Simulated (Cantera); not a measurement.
Cantera run:

```python
import numpy as np
import cantera as ct

gas_names = """
    C CCL CCL2 CCL3 CCL4 CH CHCL CHCL3 CH2 CH2CL2 CH3 CH3CL CH4 C2 C2CL2 C2CL4 C2CL6 C2H C2HCL
    C2H2,acetylene C2H2,vinylidene C2H3,vinyl C2H4 C2H5 C2H6 C3 C3H3,propargyl C3H4,allene C3H4,propyne
    C3H4,cyclo- C3H5,allyl C3H6,propylene C3H6,cyclo- C3H7,n-propyl C3H7,i-propyl C3H8 C4 C4H2
    C4H4,1,3-cyclo- C4H6,butadiene C4H6,2-butyne C4H6,cyclo- C4H8,1-butene C4H8,cis2-buten
    C4H8,tr2-butene C4H8,isobutene C4H8,cyclo- C4H9,n-butyl C4H9,i-butyl C4H9,s-butyl C4H9,t-butyl
    C4H10,isobutane C4H10,n-butane C5 C5H6,1,3cyclo- C5H8,cyclo- C5H10,1-pentene C5H10,cyclo-
    C5H11,pentyl C5H11,t-pentyl C5H12,n-pentane C5H12,i-pentane CH3C(CH3)2CH3 C6H2 C6H5,phenyl C6H6
    C6H10,cyclo- C6H12,1-hexene C6H12,cyclo- C6H13,n-hexyl C7H7,benzyl C7H8 C7H14,1-heptene
    C7H15,n-heptyl C7H16,n-heptane C8H8,styrene C8H10,ethylbenz C8H16,1-octene C8H17,n-octyl
    C8H18,isooctane C8H18,n-octane C9H19,n-nonyl C10H8,naphthale C10H21,n-decyl C12H9,o-bipheny
    C12H10,bipheny CL CL2 H HCL H2 Si SiC SiC2 SiC4H12 SiCL SiCL2 SiCL3 SiCL4 SiH SiHCL3 SiH2 SiH2CL2
    SiH3 SiH3CL SiH4 Si2 Si2C Si3
""".split()
cond_names = """
    C(gr) C6H6(L) C7H8(L) C8H18(L),n-octa Si(cr) Si(L) SiC(b)
""".split()


def load(file, names, dense=False):
    # The tables refer to 1 bar. Condensed volumes are neglected.
    table = {s.name: s for s in ct.Species.list_from_file(file)}
    out = []
    for n in names:
        d = dict(table[n].input_data)
        d["thermo"] = dict(d["thermo"], **{"reference-pressure": 1e5})
        if dense:
            d["equation-of-state"] = {"model": "constant-volume", "density": "1e6 g/cm^3"}
        out.append(ct.Species.from_dict(d))
    return out


gas = ct.Solution(thermo="ideal-gas", species=load("nasa_gas.yaml", gas_names))
cond = {s.name: ct.Solution(thermo="fixed-stoichiometry", species=[s], name=s.name)
        for s in load("nasa_condensed.yaml", cond_names, dense=True)}
atoms = {
    '(CH3)2SiCl2': {'C': 2, 'H': 6, 'Si': 1, 'CL': 2},
    'HCl': {'H': 1, 'CL': 1},
    'H2': {'H': 2},
}
top_T = {'C(gr)': 4500, 'SiC(b)': 3050}  # K; cautious upper limits of use, not melting points


def equilibrate(T, P, feed):
    n = {}
    for name, mol in feed.items():
        for a, k in atoms[name].items():
            n[a] = n.get(a, 0.0) + k * mol
    gas.TPX = T, P, n
    mass = sum(n.values()) * gas.mean_molecular_weight
    gas.equilibrate("TP")
    valid = [c for c in cond.values() if c.min_temp <= T <= top_T.get(c.name, c.max_temp)]
    mix = ct.Mixture([(gas, mass / gas.mean_molecular_weight)] + [(c, 0.0) for c in valid])
    mix.T, mix.P = T, P
    mix.equilibrate("TP", solver="vcs", rtol=1e-11, max_steps=5000)
    return mix


results = []
feed = {'(CH3)2SiCl2': 1, 'HCl': 0.78, 'H2': 77}  # mol
P = 1100  # Pa
for T in [1050, 1200, 1350, 1500, 1650, 1800, 1950, 2100, 2250]:
    mix = equilibrate(T, P, feed)
    results.append((T, P, feed, dict(zip(mix.species_names, mix.species_moles))))

top = {s: max(r[3][s] / sum(r[3][g] for g in gas_names) for r in results) for s in gas_names}
cols = sorted((s for s in top if top[s] > 1e-06), key=lambda s: -top[s])[:8]
seen = [c for c in cond_names if any(r[3].get(c, 0) > 1e-12 for r in results)]
print("log10 of partial pressures in bar; condensed amounts in mol")
print(f"{'T/K':>10s}" + "".join(f"{s[:9]:>10s}" for s in cols + seen))
for T, P, feed, n in results:
    ng = sum(n[g] for g in gas_names)
    print(f"{T:10.4g}" + "".join(f"{np.log10(max(n[s] / ng * P / 1e5, 1e-99)):10.3f}" for s in cols)
          + "".join(f"{n.get(c, 0):10.4g}" for c in seen))
```

Output:

```
log10 of partial pressures in bar; condensed amounts in mol
       T/K        H2         H       HCL        Si C2H2,acet        CL      SiC2       CH4     C(gr)    SiC(b)
      1050    -1.974    -9.078    -3.428   -17.865   -10.357   -10.571   -23.043    -5.190    0.9531    0.9989
      1200    -1.974    -7.692    -3.427   -14.631    -8.962    -9.207   -18.794    -5.749    0.9872    0.9995
      1350    -1.974    -6.610    -3.428   -12.120    -7.881    -8.143   -15.500    -6.187     0.996    0.9989
      1500    -1.974    -5.741    -3.428   -10.115    -7.018    -7.289   -12.873    -6.538    0.9987    0.9977
      1650    -1.974    -5.029    -3.429    -8.478    -6.315    -6.589   -10.731    -6.825     0.996    0.9956
      1800    -1.975    -4.434    -3.431    -7.116    -5.731    -6.006    -8.953    -7.064    0.9797    0.9919
      1950    -1.979    -3.930    -3.437    -5.967    -5.241    -5.513    -7.454    -7.270    0.9346    0.9783
      2100    -1.988    -3.500    -3.450    -4.983    -4.828    -5.095    -6.174    -7.457    0.8774    0.8837
      2250    -2.009    -3.134    -3.478    -4.132    -4.485    -4.743    -5.069    -7.645     1.102     0.213
```

These are equilibrium values from Cantera (NASA tables, ideal gas, pure condensed phases), not measurements of a reactor. The feed counts by its element totals alone. The tables' values for SiCl are old estimates; treat these amounts as uncertain. Gases not in the tables: Si2H6 and higher silanes.
